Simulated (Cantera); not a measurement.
Feed: 1 mol Si, 3.7 mol HBr, 12 mol H₂, at 20.0 Pa.

Cantera equilibrium calculation (NASA polynomials, part measured and part estimated; ideal gas, pure solids and liquids). Candidate condensed phases: Br₂, Si; 19 gas species. The tables' values for SiBr₃, SiBr are old estimates; treat these amounts as uncertain. Equilibrium is a limit: real reactors are often held back by kinetics, nucleation or transport. All values below are at 1075 °C.

Base state: H₂ 0.812, HBr 0.136, SiBr₂ 0.0469, Br 0.00471, H 0.000147, SiBr₃ 0.000139, SiBr 2.98e-5, SiBr₄ 1.39e-5 (mole fractions); condensed: Si(s).

Task: What changes in the equilibrium state with this change: H₂ from 12 to 4.7 mol?

Result: 
| species | before | after |
|---|---|---|
| H₂ | 0.812 | 0.679 |
| HBr | 0.136 | 0.196 |
| SiBr₂ | 0.0469 | 0.117 |
| SiBr₄ | 1.39e-5 | 8.59e-5 |
| SiBr₃ | 0.000139 | 0.000545 |
| SiHBr₃ | 2.89e-6 | 1.04e-5 |
| Br | 0.00471 | 0.00743 |
| Si(s), mol | 0.259 | 0.0116 |

Task: What changes in the equilibrium state with this change: H₂ from 12 to 0.29 mol?

Result: 
```tsv
species	before	after
HBr	0.136	0.395
H₂	0.812	0.335
SiBr₂	0.0469	0.244
Br	0.00471	0.0213
SiBr₄	1.39e-5	0.00148
SiBr₃	0.000139	0.00327
Si(s), mol	0.259	0
```
